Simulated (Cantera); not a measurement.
Cantera run:

```python
import numpy as np
import cantera as ct

gas_names = """
    C CF CF2 CF3 CF4 CH CHF3 CH2 CH2F2 CH3 CH3F CH4 C2 C2F2 C2F4 C2H C2HF C2H2,acetylene C2H2,vinylidene
    C2H3,vinyl C2H4 C2H5 C2H6 C3 C3H3,propargyl C3H4,allene C3H4,propyne C3H4,cyclo- C3H5,allyl
    C3H6,propylene C3H6,cyclo- C3H7,n-propyl C3H7,i-propyl C3H8 C4 C4H2 C4H4,1,3-cyclo- C4H6,butadiene
    C4H6,2-butyne C4H6,cyclo- C4H8,1-butene C4H8,cis2-buten C4H8,tr2-butene C4H8,isobutene C4H8,cyclo-
    C4H9,n-butyl C4H9,i-butyl C4H9,s-butyl C4H9,t-butyl C4H10,isobutane C4H10,n-butane C5 C5H6,1,3cyclo-
    C5H8,cyclo- C5H10,1-pentene C5H10,cyclo- C5H11,pentyl C5H11,t-pentyl C5H12,n-pentane C5H12,i-pentane
    CH3C(CH3)2CH3 C6H2 C6H5,phenyl C6H6 C6H10,cyclo- C6H12,1-hexene C6H12,cyclo- C6H13,n-hexyl
    C7H7,benzyl C7H8 C7H14,1-heptene C7H15,n-heptyl C7H16,n-heptane C8H8,styrene C8H10,ethylbenz
    C8H16,1-octene C8H17,n-octyl C8H18,isooctane C8H18,n-octane C9H19,n-nonyl C10H8,naphthale
    C10H21,n-decyl C12H9,o-bipheny C12H10,bipheny F F2 H HF H2 H2F2 H3F3 H4F4 H5F5 H6F6 H7F7
""".split()
cond_names = """
    C(gr) C6H6(L) C7H8(L) C8H18(L),n-octa
""".split()


def load(file, names, dense=False):
    # The tables refer to 1 bar. Condensed volumes are neglected.
    table = {s.name: s for s in ct.Species.list_from_file(file)}
    out = []
    for n in names:
        d = dict(table[n].input_data)
        d["thermo"] = dict(d["thermo"], **{"reference-pressure": 1e5})
        if dense:
            d["equation-of-state"] = {"model": "constant-volume", "density": "1e6 g/cm^3"}
        out.append(ct.Species.from_dict(d))
    return out


gas = ct.Solution(thermo="ideal-gas", species=load("nasa_gas.yaml", gas_names))
cond = {s.name: ct.Solution(thermo="fixed-stoichiometry", species=[s], name=s.name)
        for s in load("nasa_condensed.yaml", cond_names, dense=True)}
atoms = {
    'C2F6': {'C': 2, 'F': 6},
    'H2': {'H': 2},
}
top_T = {'C(gr)': 4500}  # K; cautious upper limits of use, not melting points


def equilibrate(T, P, feed):
    n = {}
    for name, mol in feed.items():
        for a, k in atoms[name].items():
            n[a] = n.get(a, 0.0) + k * mol
    gas.TPX = T, P, n
    mass = sum(n.values()) * gas.mean_molecular_weight
    gas.equilibrate("TP")
    valid = [c for c in cond.values() if c.min_temp <= T <= top_T.get(c.name, c.max_temp)]
    mix = ct.Mixture([(gas, mass / gas.mean_molecular_weight)] + [(c, 0.0) for c in valid])
    mix.T, mix.P = T, P
    mix.equilibrate("TP", solver="vcs", rtol=1e-11, max_steps=5000)
    return mix


results = []
feed = {'C2F6': 1, 'H2': 7.8}  # mol
P = 3.7  # Pa
for T in [1448, 1548, 1648, 1748, 1848, 1948, 2048, 2148, 2248, 2348, 2448, 2548, 2648, 2748]:
    mix = equilibrate(T, P, feed)
    results.append((T, P, feed, dict(zip(mix.species_names, mix.species_moles))))
    x = sorted(zip(gas.X, gas.species_names), reverse=True)
    print(f"T = {T:g} K  P = {P:g} Pa  gas = {mix.phase_moles(0):.4g} mol")
    print("   x: " + "  ".join(f"{s} {v:.3e}" for v, s in x if v > 1e-05))
    print("   condensed (mol): " + ("  ".join(f"{mix.phase(i).name} {mix.phase_moles(i):.4g}"
          for i in range(1, mix.n_phases) if mix.phase_moles(i) > 1e-12) or "none"))
```

Output:

```
T = 1448 K  P = 3.7 Pa  gas = 10.81 mol
   x: HF 5.553e-01  H2 4.437e-01  H 1.009e-03
   condensed (mol): C(gr) 2
T = 1548 K  P = 3.7 Pa  gas = 10.82 mol
   x: HF 5.546e-01  H2 4.420e-01  H 3.366e-03
   condensed (mol): C(gr) 2
T = 1648 K  P = 3.7 Pa  gas = 10.85 mol
   x: HF 5.529e-01  H2 4.374e-01  H 9.683e-03  C2H2,acetylene 1.957e-05
   condensed (mol): C(gr) 2
T = 1748 K  P = 3.7 Pa  gas = 10.93 mol
   x: HF 5.487e-01  H2 4.267e-01  H 2.454e-02  C2H2,acetylene 4.818e-05
   condensed (mol): C(gr) 1.999
T = 1848 K  P = 3.7 Pa  gas = 11.11 mol
   x: HF 5.401e-01  H2 4.043e-01  H 5.542e-02  C2H2,acetylene 1.041e-04  F 1.561e-05
   condensed (mol): C(gr) 1.998
T = 1948 K  P = 3.7 Pa  gas = 11.44 mol
   x: HF 5.244e-01  H2 3.634e-01  H 1.120e-01  C2H2,acetylene 1.958e-04  F 5.349e-05
   condensed (mol): C(gr) 1.995
T = 2048 K  P = 3.7 Pa  gas = 12.01 mol
   x: HF 4.994e-01  H2 2.988e-01  H 2.012e-01  C2H2,acetylene 3.133e-04  F 1.673e-04
   condensed (mol): C(gr) 1.992
T = 2148 K  P = 3.7 Pa  gas = 12.84 mol
   x: HF 4.667e-01  H 3.176e-01  H2 2.148e-01  F 4.965e-04  C2H2,acetylene 4.113e-04  C3 2.219e-05  C2H 1.816e-05  C 1.600e-05
   condensed (mol): C(gr) 1.988
T = 2248 K  P = 3.7 Pa  gas = 13.82 mol
   x: H 4.353e-01  HF 4.326e-01  H2 1.299e-01  F 1.461e-03  C2H2,acetylene 4.303e-04  C3 1.690e-04  C 9.517e-05  C2H 5.691e-05  CF 2.002e-05  C2 1.487e-05
   condensed (mol): C(gr) 1.977
T = 2348 K  P = 3.7 Pa  gas = 14.71 mol
   x: H 5.234e-01  HF 4.035e-01  H2 6.647e-02  F 4.357e-03  C3 1.077e-03  C 4.857e-04  C2H2,acetylene 3.632e-04  C2H 1.455e-04  C2 9.651e-05  CF 8.629e-05
   condensed (mol): C(gr) 1.926
T = 2448 K  P = 3.7 Pa  gas = 15.46 mol
   x: H 5.721e-01  HF 3.750e-01  H2 3.056e-02  F 1.277e-02  C3 5.876e-03  C 2.167e-03  C2 5.362e-04  CF 3.542e-04  C2H 3.174e-04  C2H2,acetylene 2.643e-04  C5 1.388e-05
   condensed (mol): C(gr) 1.653
T = 2548 K  P = 3.7 Pa  gas = 16.61 mol
   x: H 5.856e-01  HF 3.258e-01  F 3.398e-02  C3 2.794e-02  H2 1.326e-02  C 8.593e-03  C2 2.598e-03  CF 1.283e-03  C2H 6.129e-04  C2H2,acetylene 1.750e-04  C5 1.021e-04  C4 2.096e-05
   condensed (mol): C(gr) 0.3205
T = 2648 K  P = 3.7 Pa  gas = 17.76 mol
   x: H 6.052e-01  HF 2.599e-01  F 7.549e-02  C3 2.723e-02  C 1.884e-02  H2 6.265e-03  C2 4.204e-03  CF 2.322e-03  C2H 4.288e-04  C5 5.616e-05  C2H2,acetylene 4.601e-05  C4 1.824e-05
   condensed (mol): none
T = 2748 K  P = 3.7 Pa  gas = 19.26 mol
   x: H 6.269e-01  HF 1.765e-01  F 1.320e-01  C 3.454e-02  C3 1.846e-02  C2 5.152e-03  H2 3.153e-03  CF 2.975e-03  C2H 2.427e-04  C5 1.761e-05  C2H2,acetylene 1.056e-05
   condensed (mol): none
```

Equilibrium computed with Cantera from the NASA thermochemical tables; the gas is ideal and each condensed phase is pure. The feed counts by its element totals alone.
